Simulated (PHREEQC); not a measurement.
Dissolve 0.017 mol/kgw ZnSO4, 0.0027 mol/kgw Na2SO4 and 0.017 mol/kgw FeSO4 at 25 °C. Closed to the air; pH follows from the charge balance.

The numbers come from PHREEQC with the ion-association model, wateq4f.dat.

Problem. Give the saturation index SI = log(IAP/K) of Melanterite (FeSO4:7H2O), Goslarite (ZnSO4:7H2O), Zn4(OH)6SO4 (Zn4(OH)6SO4), Mirabilite (Na2SO4:10H2O), before anything precipitates. Which could form?

Solution. Melanterite -2.23; Goslarite -2.56; Zn4(OH)6SO4 -5.68; Mirabilite -5.75. All of them are undersaturated. (pH 5.76.)
